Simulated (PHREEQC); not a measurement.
Part of a PHREEQC output (ion-association model, phreeqc.dat) (species under 1e-09 mol/kgw left out):

```
Initial solution 1.

-----------------------------Solution composition------------------------------

	Elements           Molality       Moles

	C(4)              4.100e-03   4.100e-03
	F                 1.680e-02   1.680e-02
	K                 4.100e-03   4.100e-03
	Na                5.600e-03   5.600e-03
	Si                2.800e-03   2.800e-03

----------------------------Description of solution----------------------------

                                       pH  =   3.965      Charge balance
                                       pe  =   4.000
    Specific Conductance (µS/cm,  85°C)  = 2615
                        Density (g/cm³)  =   0.97150
                               Volume (L)  =   1.03038
                        Activity of water  =   1.000
                 Ionic strength (mol/kgw)  =   1.059e-02
                       Mass of water (kg)  =   1.000e+00
                 Total alkalinity (eq/kg)  =  -7.100e-03
                       Total CO2 (mol/kg)  =   4.100e-03
                       Temperature (°C)  =  85.00
                           Pressure (atm)  = 50.00
                  Electrical balance (eq)  =   2.792e-12
 Percent error, 100*(Cat-|An|)/(Cat+|An|)  =   0.00
                               Iterations  =  10
                                  Total H  = 1.110245e+02
                                  Total O  = 5.552248e+01

----------------------------Distribution of species----------------------------

                                               Log       Log       Log    mole V
   Species          Molality    Activity  Molality  Activity     Gamma  cm³/mol

   H+              1.203e-04   1.084e-04    -3.920    -3.965    -0.045      0.00
   OH-             3.467e-09   3.070e-09    -8.460    -8.513    -0.053     -4.99
   H2O             5.551e+01   9.995e-01     1.744    -0.000     0.000     18.56
C(4)          4.100e-03
   CO2             4.078e-03   4.088e-03    -2.390    -2.389     0.001     37.63
   HCO3-           1.955e-05   1.743e-05    -4.709    -4.759    -0.050     25.60
   (CO2)2          1.254e-06   1.257e-06    -5.902    -5.901     0.001     75.27
   NaHCO3          3.807e-08   3.816e-08    -7.419    -7.418     0.001      1.80
F             1.680e-02
   F-              8.077e-03   7.152e-03    -2.093    -2.146    -0.053     -2.71
   HF              3.716e-03   3.725e-03    -2.430    -2.429     0.001     14.01
   SiF6-2          7.897e-04   4.960e-04    -3.103    -3.304    -0.202     41.89
   HF2-            1.243e-04   1.103e-04    -3.905    -3.957    -0.052     22.24
   NaF             2.000e-05   2.005e-05    -4.699    -4.698     0.001      8.60
K             4.100e-03
   K+              4.100e-03   3.632e-03    -2.387    -2.440    -0.053     10.17
Na            5.600e-03
   Na+             5.580e-03   4.961e-03    -2.253    -2.304    -0.051      0.40
   NaF             2.000e-05   2.005e-05    -4.699    -4.698     0.001      8.60
   NaHCO3          3.807e-08   3.816e-08    -7.419    -7.418     0.001      1.80
Si            2.800e-03
   H4SiO4          2.010e-03   2.015e-03    -2.697    -2.696     0.001     49.25
   SiF6-2          7.897e-04   4.960e-04    -3.103    -3.304    -0.202     41.89
   H3SiO4-         1.382e-08   1.226e-08    -7.859    -7.911    -0.052     27.39

------------------------------Saturation indices-------------------------------

  Phase               SI** log IAP   log K(358 K,  50 atm)

  Chalcedony        0.27     -2.70   -2.96  SiO2
  CO2(g)           -0.44     -2.39   -1.95  CO2
  H2(g)           -16.17    -19.32   -3.14  H2
  H2O(g)           -0.23     -0.00    0.23  H2O
  O2(g)           -34.53    -37.67   -3.13  O2
  Quartz            0.54     -2.70   -3.24  SiO2
  SiO2(a)          -0.39     -2.70   -2.31  SiO2

**For a gas, SI = log10(fugacity). Fugacity = pressure * phi / 1 atm.
  For ideal gases, phi = 1.
```

**Question.** What share of the Si does its main species hold, and what mean charge does dissolved Si carry?

**Answer.** H4SiO4 holds 72 % of the Si; over all its species the charge per Si is -0.56.

No solid was allowed to form. Saturation is exceeded, for instance for Quartz (slow to form), Chalcedony (slow to form); the values hold only as long as no solid forms. Under pressure, the constants of complexes without a molar volume in the database are unreliable. At this temperature some constants are extrapolated from 25 °C, and those without enthalpy data are left unchanged. SiF6-2 is the database's only silicon fluoride. Rows of some solids may be left out of the saturation table. The pe isn't typed and stays at its default of 4, so the indices of metals, sulfur and redox gases mean little. The printed conductance leaves out ions that have no diffusion coefficient in the database. Solids whose constants lack an enthalpy keep their 25 °C log K in the table. Solids without a molar volume get a wrong pressure term in the table.
